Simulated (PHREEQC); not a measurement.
Predominance of Mn at 25 °C: total Mn 0.0002 mol/kgw, S(6) 0.035, Cl 0.0057, in an inert sodium salt; pH is set by adding NaOH or an inert acid, and the ionic strength runs from 0.13 to 0.30 mol/kgw over the map. No CO2 enters from the air. The second axis is pe, inside the stability field of water, with full redox equilibrium. Only these solids could form: Pyrochroite, MnS(Green), Pyrolusite, Manganite, Hausmannite, Bixbyite.  Each point names the form that holds most of the Mn.

Equilibrium calculation in PHREEQC: ion-association model, wateq4f.dat.

Question: Which form predominates at each of these points? (1) pH 13, pe -1 (Eh -0.06 V); (2) pH 11, pe -1 (Eh -0.06 V); (3) pH 2, pe 6 (Eh 0.35 V); (4) pH 10, pe 9 (Eh 0.53 V); (5) pH 13, pe -10 (Eh -0.59 V).

Answer: (1) Hausmannite (solid); (2) Hausmannite (solid); (3) Mn+2; (4) Pyrolusite (solid); (5) Pyrochroite (solid).

Phases and species missing from the database can't appear, and slow reactions may keep a real system off this map.  Bromine and chlorine redox is not in the database.
